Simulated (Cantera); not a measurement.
## Reactions in the system Cs-H-O

Standard-state values (1 bar) from the NASA 1993 polynomials, evaluated with Cantera. Values are per mole of reaction as written; species without (g) are pure solids or liquids, kept so even where they would boil at 1 bar.

CsOH + H(g) ⇌ H2O(g) + Cs

```tsv
T (K)	ΔH° (kJ)	ΔS° (J/K)	ΔG° (kJ)	log10 K	condensed phases
300	-43.1	60.5	-61.3	10.67	CsOH(s), Cs(s)
825	-70.6	11.2	-79.9	5.06	CsOH(l), Cs(l)
875	-72.3	9.3	-80.4	4.80	CsOH(l), Cs(l)
925	-74.0	7.4	-80.8	4.56	CsOH(l), Cs(l)
975	-75.6	5.7	-81.1	4.35	CsOH(l), Cs(l)
1025	-77.1	4.2	-81.4	4.15	CsOH(l), Cs(l)
1075	-78.6	2.7	-81.6	3.96	CsOH(l), Cs(l)
1125	-80.0	1.4	-81.7	3.79	CsOH(l), Cs(l)
1175	-81.4	0.3	-81.7	3.63	CsOH(l), Cs(l)
1225	-82.7	-0.8	-81.7	3.48	CsOH(l), Cs(l)
1275	-83.9	-1.8	-81.6	3.34	CsOH(l), Cs(l)
1325	-85.0	-2.7	-81.5	3.21	CsOH(l), Cs(l)
```
